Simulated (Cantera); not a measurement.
Gas-phase reforming

A perfectly stirred reactor is fed with CH₄ : CO₂ : N₂ = 1 : 0.33 : 0.0038 (molar parts), at 43000 Pa; it is held at 2148 K, and followed from long to short residence time.

Model: GRI-Mech 3.0 (53 species, 325 reactions), integrated in Cantera. GRI-Mech 3.0 stops at C3 and has no aromatics, soot or wall deposition, so with more carbon than oxygen in the feed, carbon stays in small species such as C2H2 where larger ones or solid carbon would form.

```tsv
τ (s)	x CH₄	x CO₂	x O	x HO₂	x CH₂O	x HCO	x H₂
28	0.000610	3.06e-6	7.06e-11	<1e-12	2.67e-8	1.39e-7	0.620
5.4	0.000946	1.57e-5	3.52e-10	<1e-12	2.71e-8	1.39e-7	0.620
1.0	0.00195	8.45e-5	1.83e-9	<1e-12	3.19e-8	1.38e-7	0.618
0.19	0.00446	0.000438	8.76e-9	<1e-12	8.63e-8	1.38e-7	0.614
0.037	0.0105	0.00207	3.35e-8	<1e-12	6.11e-7	1.70e-7	0.597
0.0069	0.0256	0.00871	8.18e-8	7.73e-12	4.39e-6	3.95e-7	0.554
0.0013	0.0652	0.0343	1.01e-7	2.59e-11	2.04e-5	1.15e-6	0.493
0.00025	0.171	0.106	6.34e-8	3.16e-11	6.84e-5	3.17e-6	0.428
```
x: mole fraction; the columns are a selection and need not sum to one.
